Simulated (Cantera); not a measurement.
Source: NASA polynomial tables (part measured, part estimated), evaluated in Cantera. Values are per mole of reaction as written; species without (g) are pure solids or liquids, kept so even where they would boil at 1 bar.

Task: Between 300 and 1450 K, where is each reaction favourable under standard conditions?
- N2O(g) + 2 CrO3(g) + 7 H2(g) → 7 H2O(g) + 2 CrN

Result: 
- N2O(g) + 2 CrO3(g) + 7 H2(g) → 7 H2O(g) + 2 CrN: ΔG° is -1342 kJ at 300 K and -990 kJ at 1450 K; it stays negative (K > 1). ΔH° is -1457 kJ and ΔS° -322 J/K at 1450 K.
